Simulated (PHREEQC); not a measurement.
Part of a PHREEQC output (ion-association model, wateq4f.dat) (species under 1e-09 mol/kgw left out):

```
Initial solution 1.

-----------------------------Solution composition------------------------------

	Elements           Molality       Moles

	Br                3.000e-03   3.000e-03
	Cl                1.420e-02   1.420e-02
	K                 3.000e-03   3.000e-03
	Mg                7.100e-03   7.100e-03
	Na                3.200e-04   3.200e-04
	S(6)              1.600e-04   1.600e-04

----------------------------Description of solution----------------------------

                                       pH  =   7.239      Charge balance
                                       pe  =   4.000
                        Activity of water  =   1.000
                 Ionic strength (mol/kgw)  =   2.463e-02
                       Mass of water (kg)  =   1.000e+00
                 Total alkalinity (eq/kg)  =   3.915e-19
                       Temperature (°C)  =   3.00
                  Electrical balance (eq)  =   1.111e-17
 Percent error, 100*(Cat-|An|)/(Cat+|An|)  =   0.00
                               Iterations  =   4
                                  Total H  = 1.110124e+02
                                  Total O  = 5.550686e+01

----------------------------Distribution of species----------------------------

                                               Log       Log       Log    mole V
   Species          Molality    Activity  Molality  Activity     Gamma  cm³/mol

   H+              6.512e-08   5.764e-08    -7.186    -7.239    -0.053      0.00
   OH-             3.090e-08   2.657e-08    -7.510    -7.576    -0.066     (0)
   H2O             5.551e+01   9.995e-01     1.744    -0.000     0.000     18.02
Br            3.000e-03
   Br-             3.000e-03   2.594e-03    -2.523    -2.586    -0.063     (0)
Cl            1.420e-02
   Cl-             1.420e-02   1.222e-02    -1.848    -1.913    -0.065     (0)
K             3.000e-03
   K+              2.999e-03   2.581e-03    -2.523    -2.588    -0.065     (0)
   KSO4-           9.578e-07   8.330e-07    -6.019    -6.079    -0.061     (0)
Mg            7.100e-03
   Mg+2            7.064e-03   4.096e-03    -2.151    -2.388    -0.237     (0)
   MgSO4           3.601e-05   3.621e-05    -4.444    -4.441     0.002     (0)
   MgOH+           3.452e-08   3.019e-08    -7.462    -7.520    -0.058     (0)
Na            3.200e-04
   Na+             3.199e-04   2.771e-04    -3.495    -3.557    -0.062     (0)
   NaSO4-          9.551e-08   8.306e-08    -7.020    -7.081    -0.061     (0)
S(6)          1.600e-04
   SO4-2           1.229e-04   6.953e-05    -3.910    -4.158    -0.248     (0)
   MgSO4           3.601e-05   3.621e-05    -4.444    -4.441     0.002     (0)
   KSO4-           9.578e-07   8.330e-07    -6.019    -6.079    -0.061     (0)
   NaSO4-          9.551e-08   8.306e-08    -7.020    -7.081    -0.061     (0)

------------------------------Saturation indices-------------------------------

  Phase               SI** log IAP   log K(276 K,   1 atm)

  Brucite          -6.33     12.09   18.42  Mg(OH)2
  Epsomite         -4.24     -6.55   -2.30  MgSO4:7H2O
  H2(g)           -22.48    -25.53   -3.05  H2
  H2O(g)           -2.12     -0.00    2.12  H2O
  Halite           -7.00     -5.47    1.53  NaCl
  Mirabilite       -9.05    -11.27   -2.22  Na2SO4:10H2O
  O2(g)           -46.30    -48.99   -2.69  O2
  Thenardite      -11.13    -11.27   -0.15  Na2SO4

**For a gas, SI = log10(fugacity). Fugacity = pressure * phi / 1 atm.
  For ideal gases, phi = 1.
```

### Question
What share of the S does its main species hold, and what mean charge does dissolved S carry?

### Answer
SO4-2 holds 77 % of the S; over all its species the charge per S is -1.54.

Precipitation was switched off in this run. Constants without temperature data keep their 25 °C values here. Rows of some solids may be left out of the saturation table. The pe isn't typed and stays at its default of 4, so the indices of metals, sulfur and redox gases mean little. Solids whose constants lack an enthalpy keep their 25 °C log K in the table.
